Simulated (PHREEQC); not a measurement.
Part of a PHREEQC output (ion-association model, phreeqc.dat) (species under 1e-09 mol/kgw left out):

```
Initial solution 1.

-----------------------------Solution composition------------------------------

	Elements           Molality       Moles

	Cl                3.810e-04   3.810e-04
	Cu(2)             1.300e-03   1.300e-03
	Fe(3)             5.700e-05   5.700e-05
	N(5)              2.600e-03   2.600e-03

----------------------------Description of solution----------------------------

                                       pH  =   3.567      Charge balance
                                       pe  =   4.000
    Specific Conductance (µS/cm,  20°C)  = 382
                        Density (g/cm³)  =   0.99842
                               Volume (L)  =   1.00185
                        Activity of water  =   1.000
                 Ionic strength (mol/kgw)  =   4.317e-03
                       Mass of water (kg)  =   1.000e+00
                 Total alkalinity (eq/kg)  =  -3.240e-04
                       Temperature (°C)  =  20.00
                  Electrical balance (eq)  =   1.521e-12
 Percent error, 100*(Cat-|An|)/(Cat+|An|)  =   0.00
                               Iterations  =  10
                                  Total H  = 1.110128e+02
                                  Total O  = 5.551410e+01

----------------------------Distribution of species----------------------------

                                               Log       Log       Log    mole V
   Species          Molality    Activity  Molality  Activity     Gamma  cm³/mol

   H+              2.893e-04   2.713e-04    -3.539    -3.567    -0.028      0.00
   H2O             5.551e+01   9.999e-01     1.744    -0.000     0.000     18.05
Cl            3.810e-04
   Cl-             3.802e-04   3.542e-04    -3.420    -3.451    -0.031     17.94
   CuCl+           7.901e-07   7.363e-07    -6.102    -6.133    -0.031      2.05
   FeCl+2          1.550e-08   1.176e-08    -7.810    -7.930    -0.120     (0)
Cu(2)         1.300e-03
   Cu+2            1.299e-03   9.907e-04    -2.886    -3.004    -0.118    -26.46
   CuCl+           7.901e-07   7.363e-07    -6.102    -6.133    -0.031      2.05
   CuOH+           3.918e-08   3.651e-08    -7.407    -7.438    -0.031     (0)
Fe(3)         5.700e-05
   FeOH+2          3.002e-05   2.278e-05    -4.523    -4.643    -0.120     (0)
   Fe(OH)2+        2.454e-05   2.292e-05    -4.610    -4.640    -0.030     (0)
   Fe+3            2.299e-06   1.291e-06    -5.638    -5.889    -0.251     (0)
   Fe2(OH)2+4      5.304e-08   1.723e-08    -7.275    -7.764    -0.488     (0)
   FeCl+2          1.550e-08   1.176e-08    -7.810    -7.930    -0.120     (0)
   Fe(OH)3         8.709e-09   8.717e-09    -8.060    -8.060     0.000     (0)
N(5)          2.600e-03
   NO3-            2.600e-03   2.420e-03    -2.585    -2.616    -0.031     29.01

------------------------------Saturation indices-------------------------------

  Phase               SI** log IAP   log K(293 K,   1 atm)

  Fe(OH)3(a)       -0.08      4.81    4.89  Fe(OH)3
  Goethite          5.63      4.81   -0.82  FeOOH
  H2(g)           -15.17    -18.26   -3.09  H2
  H2O(g)           -1.63     -0.00    1.63  H2O
  Hematite         13.24      9.62   -3.62  Fe2O3
  O2(g)           -54.64    -57.50   -2.85  O2

**For a gas, SI = log10(fugacity). Fugacity = pressure * phi / 1 atm.
  For ideal gases, phi = 1.
```

### Question
What share of the Fe does its main species hold, and what mean charge does dissolved Fe carry?

### Answer
FeOH+2 holds 53 % of the Fe; over all its species the charge per Fe is 1.61.

No solid was allowed to form. The solution is supersaturated, for example in Hematite (slow to form), Goethite (slow to form), so a real one may precipitate; this is no full list. Species that the database lacks are ignored. Rows of some solids may be left out of the saturation table. The pe isn't typed and stays at its default of 4, so the indices of metals, sulfur and redox gases mean little.
